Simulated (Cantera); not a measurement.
A perfectly stirred reactor is fed with 7.72 % C₂H₄, 19.3 % O₂, 72.6 % N₂, 0.394 % H₂, equivalence ratio 1.2, at 55000 Pa; it is adiabatic with a 523 K inlet, and is followed from long to short residence time, starting on the burning branch (τ in s: 0.026, 0.013, 0.0064, 0.0032, 0.0016, 0.00079, 0.00039, 0.00019, 9.6e-05, 4.8e-05, 2.4e-05, 1.2e-05, 5.9e-06).

Detailed kinetics in Cantera: GRI-Mech 3.0 (53 species, 325 reactions). GRI-Mech 3.0 was tuned for natural gas; its chemistry of ethylene as a main component is partial and can be far from experiment.

One state of this run: T (K) = 2230; x C₂H₄ = 2.90e-5; x O₂ = 0.00972; x CH₃ = 7.74e-6; x C₂H₂ = 3.82e-5; x CH₂O = 3.40e-6; x CH₂ = 3.33e-6; x H = 0.0135. x: mole fraction; the columns are a selection and need not sum to one.

### Question
Which value of τ (s) does it belong to?
A. 9.6e-5
B. 4.8e-5
C. 0.0016
D. 0.013

### Answer
C, 0.0016
